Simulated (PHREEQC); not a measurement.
Part of a PHREEQC output (ion-association model, phreeqc.dat) (species under 1e-09 mol/kgw left out):

```
Initial solution 1.

-----------------------------Solution composition------------------------------

	Elements           Molality       Moles

	K                 2.800e-03   2.800e-03
	P                 1.400e-03   1.400e-03

----------------------------Description of solution----------------------------

                                       pH  =   9.093      Charge balance
                                       pe  =   4.000
    Specific Conductance (µS/cm,  25°C)  = 329
                        Density (g/cm³)  =   0.99725
                               Volume (L)  =   1.00300
                        Activity of water  =   1.000
                 Ionic strength (mol/kgw)  =   4.176e-03
                       Mass of water (kg)  =   1.000e+00
                 Total alkalinity (eq/kg)  =   1.400e-03
                       Temperature (°C)  =  25.00
                  Electrical balance (eq)  =   4.226e-15
 Percent error, 100*(Cat-|An|)/(Cat+|An|)  =   0.00
                               Iterations  =   9
                                  Total H  = 1.110139e+02
                                  Total O  = 5.551183e+01

----------------------------Distribution of species----------------------------

                                               Log       Log       Log    mole V
   Species          Molality    Activity  Molality  Activity     Gamma  cm³/mol

   OH-             1.347e-05   1.255e-05    -4.871    -4.901    -0.031     -4.07
   H2O             5.551e+01   9.999e-01     1.744    -0.000     0.000     18.07
K             2.800e-03
   K+              2.794e-03   2.604e-03    -2.554    -2.584    -0.031      9.04
   KHPO4-          5.695e-06   5.320e-06    -5.245    -5.274    -0.030     38.15
P             1.400e-03
   HPO4-2          1.379e-03   1.048e-03    -2.861    -2.980    -0.119      6.83
   H2PO4-          1.457e-05   1.361e-05    -4.837    -4.866    -0.030     33.24
   KHPO4-          5.695e-06   5.320e-06    -5.245    -5.274    -0.030     38.15
   PO4-3           1.099e-06   5.857e-07    -5.959    -6.232    -0.273    -22.96

------------------------------Saturation indices-------------------------------

  Phase               SI** log IAP   log K(298 K,   1 atm)

  H2(g)           -26.24    -29.34   -3.10  H2
  H2O(g)           -1.50     -0.00    1.50  H2O
  O2(g)           -30.81    -33.71   -2.89  O2

**For a gas, SI = log10(fugacity). Fugacity = pressure * phi / 1 atm.
  For ideal gases, phi = 1.
```

**Question.** What share of the P does its main species hold, and what mean charge does dissolved P carry?

**Answer.** HPO4-2 holds 98 % of the P; over all its species the charge per P is -1.99.

No solid was allowed to form. Rows of some solids may be left out of the saturation table. The pe isn't typed and stays at its default of 4, so the indices of metals, sulfur and redox gases mean little.
